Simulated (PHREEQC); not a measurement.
Nickel, zinc or cadmium bath: speciation

A solution holds 0.0044 mol ZnSO4 and 0.002 mol FeSO4 per kg of water, at 20 °C. Closed to the air; pH follows from the charge balance.

The numbers come from PHREEQC with the ion-association model, phreeqc.dat.

Question: Give the saturation index SI = log(IAP/K) of Zn(OH)2(e) (Zn(OH)2), Melanterite (FeSO4:7H2O), before anything precipitates. Which could form?

Answer: Zn(OH)2(e) -2.35; Melanterite -3.31. All of them are undersaturated. (pH 5.94.)

A positive SI says that a solid can form, not how fast.
